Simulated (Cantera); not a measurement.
What does this Cantera script print?

```python
import numpy as np
import cantera as ct

gas_names = """
    C CN CO CO2 C2 CCN CNC C2N2 C2O C3 C3O2 C4 C4N2 C5 N NCO NO NO2 NO3 N2 N2O O O2 O3 Si SiC SiC2 SiN
    SiO SiO2 Si2 Si2C Si2N Si3
""".split()
cond_names = """
    C(gr) Si(cr) Si(L) SiC(b) SiO2(Lqz) SiO2(hqz) SiO2(L) Si2N2O(s) Si3N4(a)
""".split()


# ... load() reads the species with a 1 bar reference pressure and builds the phases ...
atoms = {
    'Si': {'Si': 1},
    'CO2': {'C': 1, 'O': 2},
    'N2': {'N': 2},
}
top_T = {'C(gr)': 4500, 'SiC(b)': 3050, 'Si2N2O(s)': 2100, 'Si3N4(a)': 2400}  # K; cautious upper limits of use, not melting points


# ... equilibrate(T, P, feed) seeds the gas with the atoms and calls Mixture.equilibrate('TP', solver="vcs", rtol=1e-11, max_steps=5000) ...
results = []
P = 440  # Pa
for T in [723, 823, 923, 1023, 1123, 1223, 1323, 1423, 1523, 1623, 1723, 1823, 1923, 2023]:
    for m in [0.011, 0.014, 0.016, 0.019, 0.022, 0.026, 0.031, 0.036, 0.043, 0.051]:
        feed = {'Si': 1, 'CO2': m, 'N2': 190}  # mol
        mix = equilibrate(T, P, feed)
        results.append((T, P, feed, dict(zip(mix.species_names, mix.species_moles))))

for T, P, feed, n in results:
    print(f"{T:7g} {feed['CO2']:10.4g}  " + (" + ".join(c for c in cond_names if n.get(c, 0) > 1e-12) or "gas only"))
```

It prints:

```
    723      0.011  C(gr) + Si2N2O(s) + Si3N4(a)
    723      0.014  C(gr) + Si2N2O(s) + Si3N4(a)
    723      0.016  C(gr) + Si2N2O(s) + Si3N4(a)
    723      0.019  C(gr) + Si2N2O(s) + Si3N4(a)
    723      0.022  C(gr) + Si2N2O(s) + Si3N4(a)
    723      0.026  C(gr) + Si2N2O(s) + Si3N4(a)
    723      0.031  C(gr) + Si2N2O(s) + Si3N4(a)
    723      0.036  C(gr) + Si2N2O(s) + Si3N4(a)
    723      0.043  C(gr) + Si2N2O(s) + Si3N4(a)
    723      0.051  C(gr) + Si2N2O(s) + Si3N4(a)
    823      0.011  C(gr) + Si2N2O(s) + Si3N4(a)
    823      0.014  C(gr) + Si2N2O(s) + Si3N4(a)
    823      0.016  C(gr) + Si2N2O(s) + Si3N4(a)
    823      0.019  C(gr) + Si2N2O(s) + Si3N4(a)
    823      0.022  C(gr) + Si2N2O(s) + Si3N4(a)
    823      0.026  C(gr) + Si2N2O(s) + Si3N4(a)
    823      0.031  C(gr) + Si2N2O(s) + Si3N4(a)
    823      0.036  C(gr) + Si2N2O(s) + Si3N4(a)
    823      0.043  C(gr) + Si2N2O(s) + Si3N4(a)
    823      0.051  C(gr) + Si2N2O(s) + Si3N4(a)
    923      0.011  C(gr) + Si2N2O(s) + Si3N4(a)
    923      0.014  C(gr) + Si2N2O(s) + Si3N4(a)
    923      0.016  C(gr) + Si2N2O(s) + Si3N4(a)
    923      0.019  C(gr) + Si2N2O(s) + Si3N4(a)
    923      0.022  C(gr) + Si2N2O(s) + Si3N4(a)
    923      0.026  C(gr) + Si2N2O(s) + Si3N4(a)
    923      0.031  C(gr) + Si2N2O(s) + Si3N4(a)
    923      0.036  C(gr) + Si2N2O(s) + Si3N4(a)
    923      0.043  C(gr) + Si2N2O(s) + Si3N4(a)
    923      0.051  C(gr) + Si2N2O(s) + Si3N4(a)
   1023      0.011  C(gr) + Si2N2O(s) + Si3N4(a)
   1023      0.014  C(gr) + Si2N2O(s) + Si3N4(a)
   1023      0.016  C(gr) + Si2N2O(s) + Si3N4(a)
   1023      0.019  C(gr) + Si2N2O(s) + Si3N4(a)
   1023      0.022  C(gr) + Si2N2O(s) + Si3N4(a)
   1023      0.026  C(gr) + Si2N2O(s) + Si3N4(a)
   1023      0.031  C(gr) + Si2N2O(s) + Si3N4(a)
   1023      0.036  C(gr) + Si2N2O(s) + Si3N4(a)
   1023      0.043  C(gr) + Si2N2O(s) + Si3N4(a)
   1023      0.051  C(gr) + Si2N2O(s) + Si3N4(a)
   1123      0.011  C(gr) + Si2N2O(s) + Si3N4(a)
   1123      0.014  C(gr) + Si2N2O(s) + Si3N4(a)
   1123      0.016  C(gr) + Si2N2O(s) + Si3N4(a)
   1123      0.019  C(gr) + Si2N2O(s) + Si3N4(a)
   1123      0.022  C(gr) + Si2N2O(s) + Si3N4(a)
   1123      0.026  C(gr) + Si2N2O(s) + Si3N4(a)
   1123      0.031  C(gr) + Si2N2O(s) + Si3N4(a)
   1123      0.036  C(gr) + Si2N2O(s) + Si3N4(a)
   1123      0.043  C(gr) + Si2N2O(s) + Si3N4(a)
   1123      0.051  C(gr) + Si2N2O(s) + Si3N4(a)
   1223      0.011  C(gr) + Si2N2O(s) + Si3N4(a)
   1223      0.014  C(gr) + Si2N2O(s) + Si3N4(a)
   1223      0.016  C(gr) + Si2N2O(s) + Si3N4(a)
   1223      0.019  C(gr) + Si2N2O(s) + Si3N4(a)
   1223      0.022  C(gr) + Si2N2O(s) + Si3N4(a)
   1223      0.026  C(gr) + Si2N2O(s) + Si3N4(a)
   1223      0.031  C(gr) + Si2N2O(s) + Si3N4(a)
   1223      0.036  C(gr) + Si2N2O(s) + Si3N4(a)
   1223      0.043  C(gr) + Si2N2O(s) + Si3N4(a)
   1223      0.051  C(gr) + Si2N2O(s) + Si3N4(a)
   1323      0.011  Si2N2O(s) + Si3N4(a)
   1323      0.014  Si2N2O(s) + Si3N4(a)
   1323      0.016  Si2N2O(s) + Si3N4(a)
   1323      0.019  SiC(b) + Si2N2O(s) + Si3N4(a)
   1323      0.022  SiC(b) + Si2N2O(s) + Si3N4(a)
   1323      0.026  SiC(b) + Si2N2O(s) + Si3N4(a)
   1323      0.031  SiC(b) + Si2N2O(s) + Si3N4(a)
   1323      0.036  SiC(b) + Si2N2O(s) + Si3N4(a)
   1323      0.043  SiC(b) + Si2N2O(s) + Si3N4(a)
   1323      0.051  SiC(b) + Si2N2O(s) + Si3N4(a)
   1423      0.011  Si2N2O(s) + Si3N4(a)
   1423      0.014  Si2N2O(s) + Si3N4(a)
   1423      0.016  Si2N2O(s) + Si3N4(a)
   1423      0.019  Si2N2O(s) + Si3N4(a)
   1423      0.022  Si2N2O(s) + Si3N4(a)
   1423      0.026  Si2N2O(s) + Si3N4(a)
   1423      0.031  Si2N2O(s) + Si3N4(a)
   1423      0.036  Si2N2O(s) + Si3N4(a)
   1423      0.043  Si2N2O(s) + Si3N4(a)
   1423      0.051  SiC(b) + Si2N2O(s) + Si3N4(a)
   1523      0.011  Si3N4(a)
   1523      0.014  Si3N4(a)
   1523      0.016  Si3N4(a)
   1523      0.019  Si2N2O(s) + Si3N4(a)
   1523      0.022  Si2N2O(s) + Si3N4(a)
   1523      0.026  Si2N2O(s) + Si3N4(a)
   1523      0.031  Si2N2O(s) + Si3N4(a)
   1523      0.036  Si2N2O(s) + Si3N4(a)
   1523      0.043  Si2N2O(s) + Si3N4(a)
   1523      0.051  Si2N2O(s) + Si3N4(a)
   1623      0.011  SiC(b) + Si3N4(a)
   1623      0.014  SiC(b) + Si3N4(a)
   1623      0.016  SiC(b) + Si3N4(a)
   1623      0.019  SiC(b) + Si3N4(a)
   1623      0.022  SiC(b) + Si3N4(a)
   1623      0.026  SiC(b) + Si3N4(a)
   1623      0.031  SiC(b) + Si3N4(a)
   1623      0.036  SiC(b) + Si3N4(a)
   1623      0.043  SiC(b) + Si3N4(a)
   1623      0.051  SiC(b) + Si3N4(a)
   1723      0.011  SiC(b) + Si3N4(a)
   1723      0.014  SiC(b) + Si3N4(a)
   1723      0.016  SiC(b) + Si3N4(a)
   1723      0.019  SiC(b) + Si3N4(a)
   1723      0.022  SiC(b) + Si3N4(a)
   1723      0.026  SiC(b) + Si3N4(a)
   1723      0.031  SiC(b) + Si3N4(a)
   1723      0.036  SiC(b) + Si3N4(a)
   1723      0.043  SiC(b) + Si3N4(a)
   1723      0.051  SiC(b) + Si3N4(a)
   1823      0.011  Si(L) + SiC(b)
   1823      0.014  Si(L) + SiC(b)
   1823      0.016  Si(L) + SiC(b)
   1823      0.019  Si(L) + SiC(b)
   1823      0.022  Si(L) + SiC(b)
   1823      0.026  Si(L) + SiC(b)
   1823      0.031  Si(L) + SiC(b)
   1823      0.036  Si(L) + SiC(b)
   1823      0.043  Si(L) + SiC(b)
   1823      0.051  Si(L) + SiC(b)
   1923      0.011  Si(L)
   1923      0.014  Si(L)
   1923      0.016  Si(L)
   1923      0.019  Si(L)
   1923      0.022  Si(L)
   1923      0.026  Si(L) + SiC(b)
   1923      0.031  Si(L) + SiC(b)
   1923      0.036  Si(L) + SiC(b)
   1923      0.043  Si(L) + SiC(b)
   1923      0.051  Si(L) + SiC(b)
   2023      0.011  gas only
   2023      0.014  gas only
   2023      0.016  gas only
   2023      0.019  gas only
   2023      0.022  gas only
   2023      0.026  gas only
   2023      0.031  gas only
   2023      0.036  gas only
   2023      0.043  gas only
   2023      0.051  gas only
```

Cantera equilibrium calculation (NASA polynomials, part measured and part estimated; ideal gas, pure solids and liquids). N2 is the only nitrogen source here; it is nearly inert below about 1500 K, so the nitride shown seldom forms there in practice. Mutual solubility and eutectic melting of coexisting phases are not modelled.
